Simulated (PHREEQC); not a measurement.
Nickel, zinc or cadmium bath (model solution)

Dissolve 0.11 mol/kgw NiSO4, 0.044 mol/kgw NaCl and 0.00044 mol/kgw NiCl2 at 20 °C. It is in equilibrium with CO2 at log p = -3.5 (atm). Otherwise closed; pH follows from the charge balance.

The numbers come from PHREEQC with the ion-association model, wateq4f.dat.

Each row changes one thing in this solution. No solid was allowed to form.

| case | pH | ionic strength (mol/kgw) | Ni+2 (mol/kgw) | NiSO4 (mol/kgw) | Cl- (mol/kgw) | Na+ (mol/kgw) | SI of Morenosite (NiSO4:7H2O) | SI of Mirabilite (Na2SO4:10H2O) |
|---|---|---|---|---|---|---|---|---|
| as made | 5.44 | 0.284 | 0.0607 | 0.0477 | 0.0428 | 0.0410 | -1.18 | -3.53 |
| 0.0012 mol/kgw SrCl2 added | 5.44 | 0.286 | 0.0608 | 0.0474 | 0.0451 | 0.0410 | -1.18 | -3.54 |
| 0.032 mol/kgw NaOH added | 7.42 | 0.287 | 0.0507 | 0.0419 | 0.0432 | 0.0705 | -1.24 | -3.04 |
| NiCl2 replaced by MnCl2 at the same molality | 5.44 | 0.284 | 0.0604 | 0.0475 | 0.0428 | 0.0410 | -1.18 | -3.53 |
| temperature from 20 to 45 °C | 5.50 | 0.276 | 0.0588 | 0.0498 | 0.0430 | 0.0408 | -1.42 | -4.70 |
| NaCl replaced by Na2HPO4 at the same molality | 7.17 | 0.356 | 0.0608 | 0.0434 | 0.000846 | 0.0811 | -1.22 | -2.98 |
| NiCl2 left out | 5.44 | 0.283 | 0.0604 | 0.0476 | 0.0420 | 0.0410 | -1.18 | -3.53 |

Some of these states are supersaturated (in Celestite, Ni(OH)2, Ni4(OH)6SO4, for instance). In wateq4f.dat the enthalpy of Ni(OH)2 has the wrong sign, so its saturation index can't be trusted away from 25 °C. Constants without temperature data keep their 25 °C values here. The database's nickel carbonate constants are estimates that later reviews lower a good deal.
